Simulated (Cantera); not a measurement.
Standard-state values (1 bar) from the NASA 1993 polynomials, evaluated with Cantera. Values are per mole of reaction as written; species without (g) are pure solids or liquids, kept so even where they would boil at 1 bar. TiC: taken at fixed stoichiometry.

2 CCl4(g) + 2 TiCl3(g) → 7 Cl2(g) + 2 TiC

| T (K) | ΔH° (kJ) | ΔS° (J/K) | ΔG° (kJ) | log10 K |
|---|---|---|---|---|
| 400 | 901.1 | 353.4 | 759.7 | -99.21 |
| 425 | ? | ? | ? | ? |
| 450 | 900.5 | 352.0 | 742.1 | -86.14 |
| 475 | ? | ? | ? | ? |
| 500 | 899.8 | 350.6 | 724.5 | -75.69 |
| 525 | ? | ? | ? | ? |

Problem. Fill in the missing entries.

Solution. 
- 425, ΔH° (kJ): 900.8
- 425, ΔS° (J/K): 352.7
- 425, ΔG° (kJ): 750.9
- 425, log10 K: -92.29
- 475, ΔH° (kJ): 900.2
- 475, ΔS° (J/K): 351.3
- 475, ΔG° (kJ): 733.3
- 475, log10 K: -80.64
- 525, ΔH° (kJ): 899.5
- 525, ΔS° (J/K): 349.9
- 525, ΔG° (kJ): 715.8
- 525, log10 K: -71.21
